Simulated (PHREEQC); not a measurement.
Part of a PHREEQC output (Pitzer model, pitzer.dat) (species under 1e-09 mol/kgw left out):

```
Initial solution 1.

-----------------------------Solution composition------------------------------

	Elements           Molality       Moles

	B                 2.000e-02   2.000e-02
	Ca                1.100e+00   1.100e+00
	Cl                2.200e+00   2.200e+00
	Na                1.000e-02   1.000e-02

----------------------------Description of solution----------------------------

                                       pH  =   7.590      Charge balance
                                       pe  =   4.000
    Specific Conductance (µS/cm,  20°C)  = 89551
                        Density (g/cm³)  =   1.09319
                               Volume (L)  =   1.02793
                        Activity of water  =   0.937
                 Ionic strength (mol/kgw)  =   3.295e+00
                       Mass of water (kg)  =   1.000e+00
                 Total alkalinity (eq/kg)  =   1.000e-02
                       Temperature (°C)  =  20.00
                  Electrical balance (eq)  =   5.244e-12
 Percent error, 100*(Cat-|An|)/(Cat+|An|)  =   0.00
                               Iterations  =  18
                         Gamma iterations  =   5
                      Osmotic coefficient  =   1.08355
                         Density of water  =   0.99820
                                  Total H  = 1.110823e+02
                                  Total O  = 5.557616e+01

----------------------------Distribution of species----------------------------

                                                    MacInnes  MacInnes
                                MacInnes       Log       Log       Log    mole V
   Species          Molality    Activity  Molality  Activity     Gamma  cm³/mol

   OH-             3.039e-06   2.496e-07    -5.517    -6.603    -1.085      0.87
   H+              1.568e-08   2.570e-08    -7.805    -7.590     0.215      0.00
   H2O             5.551e+01   9.372e-01     1.744    -0.028     0.000     18.05
B             2.000e-02
   B(OH)3          9.971e-03   1.485e-02    -2.001    -1.828     0.173     38.83
   CaB(OH)4+       7.655e-03   6.890e-03    -2.116    -2.162    -0.046     (0)
   B(OH)4-         2.324e-03   3.124e-04    -2.634    -3.505    -0.871     (0)
   B3O3(OH)4-      1.429e-05   4.303e-06    -4.845    -5.366    -0.521     (0)
   B4O5(OH)4-2     1.866e-06   6.573e-09    -5.729    -8.182    -2.453     (0)
Ca            1.100e+00
   Ca+2            1.092e+00   4.938e-01     0.038    -0.306    -0.345    -15.60
   CaB(OH)4+       7.655e-03   6.890e-03    -2.116    -2.162    -0.046     (0)
Cl            2.200e+00
   Cl-             2.200e+00   1.243e+00     0.342     0.095    -0.248     19.44
Na            1.000e-02
   Na+             1.000e-02   1.011e-02    -2.000    -1.995     0.005      0.41

------------------------------Saturation indices-------------------------------

  Phase               SI** log IAP   log K(293 K,   1 atm)

  Borax            -8.73      3.74   12.46  Na2(B4O5(OH)4):8H2O
  Boric_acid,s     -1.80     -1.83   -0.03  B(OH)3
  H2O(g)           -1.66     -0.03    1.63  H2O
  Halite           -3.47     -1.90    1.57  NaCl
  NaB5O8:5H2O      -9.39     -3.49    5.89  NaB5O8:5H2O
  NaBO2:4H2O       -5.89      3.68    9.57  NaBO2:4H2O
  Portlandite      -8.32    -13.51   -5.19  Ca(OH)2

**For a gas, SI = log10(fugacity). Fugacity = pressure * phi / 1 atm.
  For ideal gases, phi = 1.
```

### Question
What share of the B does its main species hold, and what mean charge does dissolved B carry?

### Answer
B(OH)3 holds 50 % of the B; over all its species the charge per B is 0.27.

No solid was allowed to form. In brines, pH and single-ion activities rest on the MacInnes convention. Rows of some solids may be left out of the saturation table. The pe isn't typed and stays at its default of 4, so the indices of metals, sulfur and redox gases mean little.
